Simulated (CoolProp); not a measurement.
A single-stage vapour-compression cycle with the fluid: evaporating at 258.15 K (dew point), condensing at 299.15 K (bubble point), superheat 2 K, subcooling 0 K, compressor efficiency 0.9, no pressure losses. The same conditions are run with several fluids, on thermodynamics alone (safety and materials aside).

Values from CoolProp's reference Helmholtz-energy equation of state of each fluid (n-perfluoropentane: Gao 2022; R236EA: Rui 2013; CH3F (R41): Lemmon 2006; CF3OCH3 (HFE-143m): Akasaka 2012; hydrogen chloride: Thol 2018; R404A: Lemmon 2003). Blends and air are pseudo-pure fits.

```tsv
fluid	cooling COP	pressure ratio	discharge temperature (K)	refrigerating effect (kJ/kg)	volumetric capacity (kJ/m³)
n-perfluoropentane	4.18	6.37	299.2	62.7	119
R236EA	4.66	5.44	299.1	127	357
CH3F (R41)	3.92	2.95	339.4	265	6950
CF3OCH3 (HFE-143m)	4.64	4.07	306.6	152	1090
hydrogen chloride	4.04	2.83	353.4	260	9220
R404A	4.27	3.57	309.0	122	2220
```

The compression ends wet for: n-perfluoropentane; R236EA.
